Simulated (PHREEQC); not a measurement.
Predominance of Ca at 25 °C: total Ca 0.0001 mol/kgw, in an inert sodium salt; pH is set by adding NaOH or an inert acid, and the ionic strength runs from 0.10 to 0.72 mol/kgw over the map. No CO2 enters from the air. The second axis is log10 of total P in mol/kgw; Ca is present as Ca, under 0.21 atm of O2. Only these solids could form: Portlandite, Hydroxyapatite.  Each point names the form that holds most of the Ca.

All values are PHREEQC results (ion-association model, wateq4f.dat), not measurements.

```
log total P | pH from 4 to 13 in steps of 0.75
  -1.2 | aaaacbbbbbbbb
  -1.7 | aaaaabbbbbbbb
  -2.2 | aaaaabbbbbbbb
  -2.7 | aaaaabbbbbbbb
  -3.2 | aaaaaabbbbbbb
  -3.7 | aaaaaabbbbbbb
  -4.2 | aaaaaaabbbbbb
  -4.7 | aaaaaaaaaaaaa
  -5.2 | aaaaaaaaaaaaa
  -5.7 | aaaaaaaaaaaaa
  -6.2 | aaaaaaaaaaaaa
  -6.7 | aaaaaaaaaaaaa
  -7.2 | aaaaaaaaaaaaa
```

Key: a = Ca+2, b = Hydroxyapatite (solid), c = CaHPO4 (aq).

Phases and species missing from the database can't appear, and slow reactions may keep a real system off this map. H3PO4, which wateq4f.dat lacks, is added to it with the constant of phreeqc.dat.
